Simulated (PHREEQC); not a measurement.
NaOH is added in steps, without added water, to 1 kg of water holding 0.026 mol/kgw Mg(NO3)2, at 20 °C. Oxygen alone is held at its pressure in air (log pO2 = -0.68). CO2 from the air is kept out. The run lets Brucite precipitate or redissolve, and no other solid.

Base run: PHREEQC, ion-association model, wateq4f.dat. Each further column changes one thing. The table gives pH.

| NaOH added (mol) | base | diluted 5-fold with water | Mg(NO3)2 from 0.026 to 0.0052 mol/kgw | no solid may form |
|---|---|---|---|---|
| 0 | 6.73 | 6.92 | 6.92 | 6.73 |
| 0.00325 | 9.58 | 9.91 | 9.91 | 10.94 |
| 0.0065 | 9.59 | 10.03 | 10.03 | 11.27 |
| 0.013 | 9.62 | 11.53 | 11.53 | 11.64 |
| 0.01625 | 9.64 | 11.88 | 11.88 | 11.78 |
| 0.0195 | 9.66 | 12.07 | 12.07 | 11.89 |
| 0.02275 | 9.68 | 12.20 | 12.20 | 11.99 |
| 0.02925 | 9.73 | 12.37 | 12.37 | 12.16 |
| 0.0325 | 9.76 | 12.44 | 12.44 | 12.23 |
| 0.03575 | 9.80 | 12.49 | 12.49 | 12.30 |
| 0.039 | 9.85 | 12.54 | 12.54 | 12.36 |
| 0.0455 | 9.99 | 12.63 | 12.63 | 12.46 |
| 0.04875 | 10.14 | 12.66 | 12.66 | 12.51 |
| 0.052 | 10.63 | 12.70 | 12.70 | 12.55 |

 In at least one series the solution becomes supersaturated in solids that the run did not let form, among them Brucite.
